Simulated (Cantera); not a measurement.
Cantera with NASA thermochemical tables; ideal gases at 1 bar, condensed phases pure. Values are per mole of reaction as written; species without (g) are pure solids or liquids, kept so even where they would boil at 1 bar.

**Question.** Between 300 and 1148 K, where is each reaction favourable under standard conditions?
- 2 B + 2 OH(g) = B₂O₂(g) + H₂(g)
- 3 OH(g) + O₃(g) + 3 B = 3 HBO₂(g)

**Answer.** 
- 2 B + 2 OH(g) = B₂O₂(g) + H₂(g): ΔG° is -533 kJ at 300 K and -528 kJ at 1148 K; it stays negative (K > 1). ΔH° is -536 kJ and ΔS° -7 J/K at 1148 K.
- 3 OH(g) + O₃(g) + 3 B = 3 HBO₂(g): ΔG° is -1915 kJ at 300 K and -1816 kJ at 1148 K; it stays negative (K > 1). ΔH° is -1967 kJ and ΔS° -131 J/K at 1148 K.
